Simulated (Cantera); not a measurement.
Input (Python, Cantera) and output of one run.

```python
import numpy as np
import cantera as ct

gas_names = """
    H2 NH3
""".split()
cond_names = """
    NH4CL(a) NH4CL(b) Sr(a) Sr(b) Sr(L) SrCL2(a) SrCL2(b) SrCL2(L)
""".split()


# ... load() reads the species with a 1 bar reference pressure and builds the phases ...
species = {s.name: s for s in load("nasa_gas.yaml", gas_names) + load("nasa_condensed.yaml", cond_names)}
# Each term lists the table entries of one substance; the one whose range holds T is used.
reactions = {
    '2 NH4Cl + Sr = SrCl2 + H2(g) + 2 NH3(g)':
        [(-2, ['NH4CL(a)', 'NH4CL(b)']), (-1, ['Sr(a)', 'Sr(b)', 'Sr(L)']), (1, ['SrCL2(a)', 'SrCL2(b)', 'SrCL2(L)']), (1, ['H2']), (2, ['NH3'])],
}


def pick(names, T):
    return next(species[n] for n in names if species[n].thermo.min_temp <= T <= species[n].thermo.max_temp)


results = []
for label, terms in reactions.items():
    print(label)
    print("     T/K   dH/kJ  dS/(J/K)   dG/kJ   log10 K")
    for T in [300, 473, 498, 523, 548, 573, 598, 623, 648, 673, 698, 723]:
        used = [(nu, pick(names, T)) for nu, names in terms]
        dH = sum(nu * s.thermo.h(T) for nu, s in used) / 1e6
        dS = sum(nu * s.thermo.s(T) for nu, s in used) / 1e3
        dG = dH - T * dS / 1e3
        logK = -dG * 1e6 / (ct.gas_constant * T * np.log(10))
        results.append((label, T, dH, dS, dG, logK, [s.name for _, s in used]))
        print(f"{T:8g} {dH:8.1f} {dS:8.1f} {dG:8.1f} {logK:8.2f}")
```

Output:

```
2 NH4Cl + Sr = SrCl2 + H2(g) + 2 NH3(g)
     T/K   dH/kJ  dS/(J/K)   dG/kJ   log10 K
     300   -291.7    385.9   -407.5    70.94
     473   -306.6    350.5   -472.4    52.17
     498   -306.9    349.8   -481.1    50.47
     523   -307.3    349.0   -489.9    48.93
     548   -307.9    348.1   -498.6    47.52
     573   -308.4    347.0   -507.3    46.24
     598   -309.1    345.9   -515.9    45.07
     623   -309.9    344.6   -524.6    43.98
     648   -310.7    343.3   -533.2    42.98
     673   -311.7    341.8   -541.7    42.05
     698   -312.7    340.3   -550.3    41.18
     723   -313.8    338.8   -558.8    40.37
```

Source: NASA polynomial tables (part measured, part estimated), evaluated in Cantera. Condensed species are held in their standard states even where they would react or evaporate.
